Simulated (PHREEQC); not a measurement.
Consider water at 25 °C with 0.59 mol SrCl2, 0.055 mol Na2SO4 and 0.3 mol KCl per kg of water. Closed to the air; pH follows from the charge balance.

Equilibrium calculation in PHREEQC: ion-association model, wateq4f.dat.

This is a speciation only: nothing precipitates in the calculation.

Question: Order these S species by the share of S that they hold, largest first: SrSO4, KSO4-, SO4-2, NaSO4-.

Answer: SrSO4 (60 %), SO4-2 (31 %), KSO4- (6.6 %), NaSO4- (2.4 %)

The ionic strength is 2.09 mol/kgw. Examples of supersaturated solids here: Celestite. Others may be too. The ionic strength is past about 0.7 mol/kgw, beyond the range of this activity model, so the values are rough.
